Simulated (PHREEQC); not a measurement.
Part of a PHREEQC output (ion-association model, wateq4f.dat) (species under 1e-09 mol/kgw left out):

```
Initial solution 1.

-----------------------------Solution composition------------------------------

	Elements           Molality       Moles

	Fe(2)             1.500e-01   1.500e-01
	Mg                2.400e-01   2.400e-01
	S(6)              5.300e-01   5.300e-01

----------------------------Description of solution----------------------------

                                       pH  =   1.265      Charge balance
                                       pe  =   4.000
                        Activity of water  =   0.987
                 Ionic strength (mol/kgw)  =   7.754e-01
                       Mass of water (kg)  =   1.000e+00
                 Total alkalinity (eq/kg)  =  -2.800e-01
                       Temperature (°C)  =  20.00
                  Electrical balance (eq)  =   1.527e-12
 Percent error, 100*(Cat-|An|)/(Cat+|An|)  =   0.00
                               Iterations  =  11
                                  Total H  = 1.112924e+02
                                  Total O  = 5.762622e+01

----------------------------Distribution of species----------------------------

                                               Log       Log       Log    mole V
   Species          Molality    Activity  Molality  Activity     Gamma  cm³/mol

   H+              7.226e-02   5.434e-02    -1.141    -1.265    -0.124      0.00
   H2O             5.551e+01   9.867e-01     1.744    -0.006     0.000     18.05
Fe(2)         1.500e-01
   Fe+2            7.028e-02   1.565e-02    -1.153    -1.805    -0.652     (0)
   FeSO4           5.130e-02   6.132e-02    -1.290    -1.212     0.078     (0)
   FeHSO4+         2.842e-02   2.160e-02    -1.546    -1.666    -0.119     (0)
Mg            2.400e-01
   MgSO4           1.318e-01   1.575e-01    -0.880    -0.803     0.078     (0)
   Mg+2            1.082e-01   3.169e-02    -0.966    -1.499    -0.533     (0)
S(6)          5.300e-01
   HSO4-           1.793e-01   1.148e-01    -0.746    -0.940    -0.194     (0)
   SO4-2           1.392e-01   2.418e-02    -0.856    -1.617    -0.760     (0)
   MgSO4           1.318e-01   1.575e-01    -0.880    -0.803     0.078     (0)
   FeSO4           5.130e-02   6.132e-02    -1.290    -1.212     0.078     (0)
   FeHSO4+         2.842e-02   2.160e-02    -1.546    -1.666    -0.119     (0)

------------------------------Saturation indices-------------------------------

  Phase               SI** log IAP   log K(293 K,   1 atm)

  Brucite         -16.16      1.02   17.18  Mg(OH)2
  Epsomite         -0.98     -3.16   -2.18  MgSO4:7H2O
  H2(g)           -10.53    -13.66   -3.13  H2
  H2O(g)           -1.65     -0.01    1.64  H2O
  Melanterite      -1.19     -3.46   -2.27  FeSO4:7H2O
  O2(g)           -63.86    -66.72   -2.85  O2

**For a gas, SI = log10(fugacity). Fugacity = pressure * phi / 1 atm.
  For ideal gases, phi = 1.
```

Task: What share of the S does its main species hold, and what mean charge does dissolved S carry?

Result: HSO4- holds 34 % of the S; over all its species the charge per S is -0.81.

Precipitation was switched off in this run. The ionic strength is past about 0.7 mol/kgw, beyond the range of this activity model, so the values are rough. Rows of some solids may be left out of the saturation table. The pe isn't typed and stays at its default of 4, so the indices of metals, sulfur and redox gases mean little.
